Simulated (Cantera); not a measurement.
Input: 1 mol HMDSO, 0.61 mol O2, 3.5 mol N2.

Method: chemical equilibrium by Gibbs-energy minimisation in Cantera with the NASA 1993 tables (ideal gas, pure condensed phases). Candidate condensed phases: C, C6H6, C7H8, C8H18, H2O, Si, SiC, SiO2, Si2N2O, Si3N4; 151 gas species. The feed counts by its element totals alone. Mutual solubility and eutectic melting of coexisting phases are not modelled. The numbers say what is thermodynamically allowed, not how fast it happens.

Q: What condenses at these points (T in °C, P in Pa): (1525, 5100); (1600, 1900); (1625, 98); (1775, 5); (1625, 5100); (1525, 100000)?

A: 
```csv
T (°C),P in Pa,condensed phases,Si condensed (%)
1525,5100,C + SiC,99.4
1600,1900,C + SiC,99.2
1625,98,C + SiC,98.8
1775,5,C,0.0
1625,5100,C + SiC,99.2
1525,100000,C + SiC + Si2N2O,99.6
```
